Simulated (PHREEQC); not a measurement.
Part of a PHREEQC output (ion-association model, phreeqc.dat) (species under 1e-09 mol/kgw left out):

```
Initial solution 1.

-----------------------------Solution composition------------------------------

	Elements           Molality       Moles

	Cl                1.100e-02   1.100e-02
	Cu(2)             1.900e-03   1.900e-03
	N(5)              3.800e-03   3.800e-03
	Na                1.100e-02   1.100e-02
	S(6)              7.000e-02   7.000e-02

----------------------------Description of solution----------------------------

                                       pH  =   1.176      Charge balance
                                       pe  =   4.000
    Specific Conductance (µS/cm,  51°C)  = 47242
                        Density (g/cm³)  =   0.99463
                               Volume (L)  =   1.01331
                        Activity of water  =   0.997
                 Ionic strength (mol/kgw)  =   1.079e-01
                       Mass of water (kg)  =   1.000e+00
                 Total alkalinity (eq/kg)  =  -1.400e-01
                       Temperature (°C)  =  51.00
                           Pressure (atm)  = 50.00
                  Electrical balance (eq)  =  -4.266e-14
 Percent error, 100*(Cat-|An|)/(Cat+|An|)  =  -0.00
                               Iterations  =   9
                                  Total H  = 1.111524e+02
                                  Total O  = 5.579762e+01

----------------------------Distribution of species----------------------------

                                               Log       Log       Log    mole V
   Species          Molality    Activity  Molality  Activity     Gamma  cm³/mol

   H+              8.181e-02   6.674e-02    -1.087    -1.176    -0.088      0.00
   H2O             5.551e+01   9.970e-01     1.744    -0.001     0.000     18.20
Cl            1.100e-02
   Cl-             1.095e-02   8.234e-03    -1.961    -2.084    -0.124     18.58
   CuCl+           4.940e-05   3.729e-05    -4.306    -4.428    -0.122     -3.83
   CuCl2           1.942e-07   1.991e-07    -6.712    -6.701     0.011     52.95
Cu(2)         1.900e-03
   Cu+2            1.394e-03   5.251e-04    -2.856    -3.280    -0.424    -25.85
   CuSO4           4.568e-04   4.683e-04    -3.340    -3.330     0.011     15.45
   CuCl+           4.940e-05   3.729e-05    -4.306    -4.428    -0.122     -3.83
   CuCl2           1.942e-07   1.991e-07    -6.712    -6.701     0.011     52.95
N(5)          3.800e-03
   NO3-            3.800e-03   2.803e-03    -2.420    -2.552    -0.132     31.45
Na            1.100e-02
   Na+             1.076e-02   8.302e-03    -1.968    -2.081    -0.113      0.03
   NaSO4-          2.427e-04   1.882e-04    -3.615    -3.725    -0.110     14.87
S(6)          7.000e-02
   HSO4-           5.819e-02   4.467e-02    -1.235    -1.350    -0.115     41.49
   SO4-2           1.111e-02   3.870e-03    -1.954    -2.412    -0.458     17.37
   CuSO4           4.568e-04   4.683e-04    -3.340    -3.330     0.011     15.45
   NaSO4-          2.427e-04   1.882e-04    -3.615    -3.725    -0.110     14.87

------------------------------Saturation indices-------------------------------

  Phase               SI** log IAP   log K(324 K,  50 atm)

  H2(g)           -10.47    -13.63   -3.16  H2
  H2O(g)           -0.88     -0.00    0.88  H2O
  Halite           -5.76     -4.17    1.60  NaCl
  O2(g)           -54.39    -57.45   -3.06  O2

**For a gas, SI = log10(fugacity). Fugacity = pressure * phi / 1 atm.
  For ideal gases, phi = 1.
```

Task: What share of the Cu does its main species hold, and what mean charge does dissolved Cu carry?

Result: Cu+2 holds 73 % of the Cu; over all its species the charge per Cu is 1.49.

This is a speciation only: nothing precipitates in the calculation. Species that the database lacks are ignored. Under pressure, the constants of complexes without a molar volume in the database are unreliable. Constants without temperature data keep their 25 °C values here. Rows of some solids may be left out of the saturation table. The pe isn't typed and stays at its default of 4, so the indices of metals, sulfur and redox gases mean little. Solids whose constants lack an enthalpy keep their 25 °C log K in the table. Solids without a molar volume get a wrong pressure term in the table.
